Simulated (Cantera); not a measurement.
What does this Cantera script print?

```python
import numpy as np
import cantera as ct

gas_names = """
    C CCL CCL2 CCL3 CCL4 CH CHCL CHCL3 CH2 CH2CL2 CH3 CH3CL CH4 C2 C2CL2 C2CL4 C2CL6 C2H C2HCL
    C2H2,acetylene C2H2,vinylidene C2H3,vinyl C2H4 C2H5 C2H6 C3 C3H3,propargyl C3H4,allene C3H4,propyne
    C3H4,cyclo- C3H5,allyl C3H6,propylene C3H6,cyclo- C3H7,n-propyl C3H7,i-propyl C3H8 C4 C4H2
    C4H4,1,3-cyclo- C4H6,butadiene C4H6,2-butyne C4H6,cyclo- C4H8,1-butene C4H8,cis2-buten
    C4H8,tr2-butene C4H8,isobutene C4H8,cyclo- C4H9,n-butyl C4H9,i-butyl C4H9,s-butyl C4H9,t-butyl
    C4H10,isobutane C4H10,n-butane C5 C5H6,1,3cyclo- C5H8,cyclo- C5H10,1-pentene C5H10,cyclo-
    C5H11,pentyl C5H11,t-pentyl C5H12,n-pentane C5H12,i-pentane CH3C(CH3)2CH3 C6H2 C6H5,phenyl C6H6
    C6H10,cyclo- C6H12,1-hexene C6H12,cyclo- C6H13,n-hexyl C7H7,benzyl C7H8 C7H14,1-heptene
    C7H15,n-heptyl C7H16,n-heptane C8H8,styrene C8H10,ethylbenz C8H16,1-octene C8H17,n-octyl
    C8H18,isooctane C8H18,n-octane C9H19,n-nonyl C10H8,naphthale C10H21,n-decyl C12H9,o-bipheny
    C12H10,bipheny CL CL2 H HCL H2 Si SiC SiC2 SiC4H12 SiCL SiCL2 SiCL3 SiCL4 SiH SiHCL3 SiH2 SiH2CL2
    SiH3 SiH3CL SiH4 Si2 Si2C Si3
""".split()
cond_names = """
    C(gr) C6H6(L) C7H8(L) C8H18(L),n-octa Si(cr) Si(L) SiC(b)
""".split()


def load(file, names, dense=False):
    # The tables refer to 1 bar. Condensed volumes are neglected.
    table = {s.name: s for s in ct.Species.list_from_file(file)}
    out = []
    for n in names:
        d = dict(table[n].input_data)
        d["thermo"] = dict(d["thermo"], **{"reference-pressure": 1e5})
        if dense:
            d["equation-of-state"] = {"model": "constant-volume", "density": "1e6 g/cm^3"}
        out.append(ct.Species.from_dict(d))
    return out


gas = ct.Solution(thermo="ideal-gas", species=load("nasa_gas.yaml", gas_names))
cond = {s.name: ct.Solution(thermo="fixed-stoichiometry", species=[s], name=s.name)
        for s in load("nasa_condensed.yaml", cond_names, dense=True)}
atoms = {
    'SiCl4': {'Si': 1, 'CL': 4},
    'C2H4': {'C': 2, 'H': 4},
    'H2': {'H': 2},
}
top_T = {'C(gr)': 4500, 'SiC(b)': 3050}  # K; cautious upper limits of use, not melting points


def equilibrate(T, P, feed):
    n = {}
    for name, mol in feed.items():
        for a, k in atoms[name].items():
            n[a] = n.get(a, 0.0) + k * mol
    gas.TPX = T, P, n
    mass = sum(n.values()) * gas.mean_molecular_weight
    gas.equilibrate("TP")
    valid = [c for c in cond.values() if c.min_temp <= T <= top_T.get(c.name, c.max_temp)]
    mix = ct.Mixture([(gas, mass / gas.mean_molecular_weight)] + [(c, 0.0) for c in valid])
    mix.T, mix.P = T, P
    mix.equilibrate("TP", solver="vcs", rtol=1e-11, max_steps=5000)
    return mix


results = []
feed = {'SiCl4': 1, 'C2H4': 0.22, 'H2': 14}  # mol
T = 1400  # K
P = 1900  # Pa
mix = equilibrate(T, P, feed)
results.append((T, P, feed, dict(zip(mix.species_names, mix.species_moles))))
x = sorted(zip(gas.X, gas.species_names), reverse=True)
print(f"T = {T:g} K  P = {P:g} Pa  gas = {mix.phase_moles(0):.4g} mol")
print("   x: " + "  ".join(f"{s} {v:.3e}" for v, s in x if v > 1e-05))
print("   condensed (mol): " + ("  ".join(f"{mix.phase(i).name} {mix.phase_moles(i):.4g}"
      for i in range(1, mix.n_phases) if mix.phase_moles(i) > 1e-12) or "none"))
```

Output:

```
T = 1400 K  P = 1900 Pa  gas = 16.37 mol
   x: H2 7.980e-01  HCL 1.678e-01  SiCL2 2.795e-02  SiCL3 3.599e-03  SiCL4 1.967e-03  SiHCL3 6.622e-04  SiH2CL2 3.354e-05  H 3.152e-05
   condensed (mol): SiC(b) 0.44
```

Method: chemical equilibrium by Gibbs-energy minimisation in Cantera with the NASA 1993 tables (ideal gas, pure condensed phases). The tables' values for SiCl3 are old estimates; treat these amounts as uncertain.
